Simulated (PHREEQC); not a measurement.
PHREEQC input (ion-association model, wateq4f.dat):

```
SOLUTION_SPECIES
  PO4-3 + 3H+ = H3PO4  # constants of phreeqc.dat
    -log_k 21.721
    -delta_h -10.1 kJ
SOLUTION 1
  temp 20
  units mmol/kgw
  pH 7 charge
  S(6) 5.92
  Ca 5.7
  P 0.41
  Na 0.82
  Mg 0.22
END
```

Output:

```
Initial solution 1.

-----------------------------Solution composition------------------------------

	Elements           Molality       Moles

	Ca                5.700e-03   5.700e-03
	Mg                2.200e-04   2.200e-04
	Na                8.200e-04   8.200e-04
	P                 4.100e-04   4.100e-04
	S(6)              5.920e-03   5.920e-03

----------------------------Description of solution----------------------------

                                       pH  =   7.890      Charge balance
                                       pe  =   4.000
                        Activity of water  =   1.000
                 Ionic strength (mol/kgw)  =   1.872e-02
                       Mass of water (kg)  =   1.000e+00
                 Total alkalinity (eq/kg)  =   4.100e-04
                       Temperature (°C)  =  20.00
                  Electrical balance (eq)  =  -2.713e-14
 Percent error, 100*(Cat-|An|)/(Cat+|An|)  =  -0.00
                               Iterations  =  12
                                  Total H  = 1.110128e+02
                                  Total O  = 5.553154e+01

----------------------------Distribution of species----------------------------

                                               Log       Log       Log    mole V
   Species          Molality    Activity  Molality  Activity     Gamma  cm³/mol

   OH-             6.054e-07   5.275e-07    -6.218    -6.278    -0.060     (0)
   H+              1.442e-08   1.287e-08    -7.841    -7.890    -0.049      0.00
   H2O             5.551e+01   9.998e-01     1.744    -0.000     0.000     18.05
Ca            5.700e-03
   Ca+2            4.228e-03   2.530e-03    -2.374    -2.597    -0.223     (0)
   CaSO4           1.296e-03   1.302e-03    -2.887    -2.885     0.002     (0)
   CaHPO4          1.465e-04   1.472e-04    -3.834    -3.832     0.002     (0)
   CaPO4-          2.795e-05   2.458e-05    -4.554    -4.609    -0.056     (0)
   CaH2PO4+        1.660e-06   1.460e-06    -5.780    -5.836    -0.056     (0)
   CaOH+           3.698e-08   3.262e-08    -7.432    -7.487    -0.055     (0)
   CaHSO4+         1.057e-10   9.249e-11    -9.976   -10.034    -0.058     (0)
H(0)          2.456e-27
   H2              1.228e-27   1.233e-27   -26.911   -26.909     0.002     (0)
Mg            2.200e-04
   Mg+2            1.580e-04   9.560e-05    -3.801    -4.020    -0.218     (0)
   MgSO4           5.294e-05   5.317e-05    -4.276    -4.274     0.002     (0)
   MgHPO4          7.487e-06   7.520e-06    -5.126    -5.124     0.002     (0)
   MgPO4-          1.425e-06   1.253e-06    -5.846    -5.902    -0.056     (0)
   MgH2PO4+        7.990e-08   7.028e-08    -7.097    -7.153    -0.056     (0)
   MgOH+           1.928e-08   1.704e-08    -7.715    -7.769    -0.054     (0)
Na            8.200e-04
   Na+             8.092e-04   7.092e-04    -3.092    -3.149    -0.057     (0)
   NaSO4-          1.058e-05   9.309e-06    -4.975    -5.031    -0.056     (0)
   NaHPO4-         1.834e-07   1.614e-07    -6.736    -6.792    -0.056     (0)
O(0)          0.000e+00
   O2              0.000e+00   0.000e+00   -40.205   -40.203     0.002     (0)
P             4.100e-04
   HPO4-2          1.964e-04   1.167e-04    -3.707    -3.933    -0.226     (0)
   CaHPO4          1.465e-04   1.472e-04    -3.834    -3.832     0.002     (0)
   H2PO4-          2.829e-05   2.488e-05    -4.548    -4.604    -0.056     (0)
   CaPO4-          2.795e-05   2.458e-05    -4.554    -4.609    -0.056     (0)
   MgHPO4          7.487e-06   7.520e-06    -5.126    -5.124     0.002     (0)
   CaH2PO4+        1.660e-06   1.460e-06    -5.780    -5.836    -0.056     (0)
   MgPO4-          1.425e-06   1.253e-06    -5.846    -5.902    -0.056     (0)
   NaHPO4-         1.834e-07   1.614e-07    -6.736    -6.792    -0.056     (0)
   MgH2PO4+        7.990e-08   7.028e-08    -7.097    -7.153    -0.056     (0)
   PO4-3           1.192e-08   3.693e-09    -7.924    -8.433    -0.509     (0)
   H3PO4           4.418e-11   4.437e-11   -10.355   -10.353     0.002     (0)
S(6)          5.920e-03
   SO4-2           4.560e-03   2.705e-03    -2.341    -2.568    -0.227     (0)
   CaSO4           1.296e-03   1.302e-03    -2.887    -2.885     0.002     (0)
   MgSO4           5.294e-05   5.317e-05    -4.276    -4.274     0.002     (0)
   NaSO4-          1.058e-05   9.309e-06    -4.975    -5.031    -0.056     (0)
   HSO4-           3.472e-09   3.041e-09    -8.459    -8.517    -0.058     (0)
   CaHSO4+         1.057e-10   9.249e-11    -9.976   -10.034    -0.058     (0)

------------------------------Saturation indices-------------------------------

  Phase               SI** log IAP   log K(293 K,   1 atm)

  Brucite          -5.42     11.76   17.18  Mg(OH)2
  Epsomite         -4.41     -6.59   -2.18  MgSO4:7H2O
  Gypsum           -0.58     -5.16   -4.58  CaSO4:2H2O
  H2(g)           -23.78    -26.91   -3.13  H2
  H2O(g)           -1.64     -0.00    1.64  H2O
  Hydroxyapatite    9.75      6.78   -2.97  Ca5(PO4)3OH
  Mirabilite       -7.52     -8.87   -1.35  Na2SO4:10H2O
  O2(g)           -37.35    -40.20   -2.85  O2
  Portlandite     -10.00     13.18   23.19  Ca(OH)2
  Thenardite       -8.69     -8.87   -0.17  Na2SO4

**For a gas, SI = log10(fugacity). Fugacity = pressure * phi / 1 atm.
  For ideal gases, phi = 1.
```

No solid was allowed to form. Examples of supersaturated solids here: Hydroxyapatite. Others may be too. H3PO4, which wateq4f.dat lacks, is added to it with the constant of phreeqc.dat. Rows of some solids may be left out of the saturation table. The pe isn't typed and stays at its default of 4, so the indices of metals, sulfur and redox gases mean little.
